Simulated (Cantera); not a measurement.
Standard-state values (1 bar) from the NASA 1993 polynomials, evaluated with Cantera. Values are per mole of reaction as written; species without (g) are pure solids or liquids, kept so even where they would boil at 1 bar.

N2(g) + BaO = N2O(g) + Ba

```tsv
T (K)	ΔH° (kJ)	ΔS° (J/K)	ΔG° (kJ)	log10 K	condensed phases
300	___	___	___	___	BaO(s), Ba(s)
1125	637.4	24.0	610.5	-28.34	BaO(s), Ba(l)
1275	___	___	___	___	BaO(s), Ba(l)
1425	638.7	25.0	603.1	-22.11	BaO(s), Ba(l)
1575	___	___	___	___	BaO(s), Ba(l)
1725	639.6	25.6	595.5	-18.03	BaO(s), Ba(l)
1875	639.9	25.7	591.7	-16.48	BaO(s), Ba(l)
2025	___	___	___	___	BaO(s), Ba(l)
```

### Question
Some entries are withheld; supply them.

### Answer

- 300, ΔH° (kJ): 629.7
- 300, ΔS° (J/K): 18.6
- 300, ΔG° (kJ): 624.1
- 300, log10 K: -108.67
- 1275, ΔH° (kJ): 638.1
- 1275, ΔS° (J/K): 24.5
- 1275, ΔG° (kJ): 606.8
- 1275, log10 K: -24.86
- 1575, ΔH° (kJ): 639.2
- 1575, ΔS° (J/K): 25.3
- 1575, ΔG° (kJ): 599.3
- 1575, log10 K: -19.88
- 2025, ΔH° (kJ): 640.1
- 2025, ΔS° (J/K): 25.8
- 2025, ΔG° (kJ): 587.8
- 2025, log10 K: -15.16
